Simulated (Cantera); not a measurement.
Feed: 1 mol SF6, 0.26 mol H2O, 0.072 mol O2, equilibrated at 2425 °C and 0.133 bar.

Equilibrium computed with Cantera from the NASA thermochemical tables; the gas is ideal and each condensed phase is pure. Candidate condensed phases: H2O, H2SO4, S; 43 gas species. The tables' values for SOF2, S2F2 (SSF2), SF3, FS2F (FSSF) are old estimates; treat these amounts as uncertain. Kinetics and transport are ignored.

Base state: F 0.785, HF 0.0788, SO 0.0387, S 0.0335, SF 0.0256, S2 0.0166, SO2 0.0104, SF2 0.00940 (mole fractions); condensed: gas only.

### Question
What changes in the equilibrium state with this change: temperature from 2425 °C to 1227 °C?

### Answer
```tsv
species	before	after
SF6	<1e-9	0.379
HF	0.0788	0.271
F	0.785	0.186
SO	0.0387	<1e-9
S	0.0335	<1e-9
SF	0.0256	<1e-9
S2	0.0166	<1e-9
SO2F2	1.21e-7	0.0802
SF4	5.37e-7	0.0542
SO2	0.0104	3.32e-5
O2	0.000141	0.0215
SF5	<1e-9	0.000646
S2F2 (SSF2)	0.000131	<1e-9
S2O	0.000121	<1e-9
FS2F (FSSF)	1.01e-5	<1e-9
```
The tables' values for SOF2, SF5, SF3 are old estimates; treat these amounts as uncertain.

### Question
What changes in the equilibrium state with this change: H2O from 0.26 to 0.85 mol?

### Answer
| species | before | after |
|---|---|---|
| F | 0.785 | 0.608 |
| HF | 0.0788 | 0.248 |
| SO | 0.0387 | 0.0586 |
| SO2 | 0.0104 | 0.0405 |
| S2 | 0.0166 | 0.00574 |
| SF | 0.0256 | 0.0117 |
| S | 0.0335 | 0.0197 |
| O2 | 0.000141 | 0.000935 |
| FS2F (FSSF) | 1.01e-5 | 2.10e-6 |
| S2F2 (SSF2) | 0.000131 | 2.72e-5 |
| H | 8.08e-6 | 3.28e-5 |
The tables' values for SOF2, S2F2 (SSF2), SF3 are old estimates; treat these amounts as uncertain.
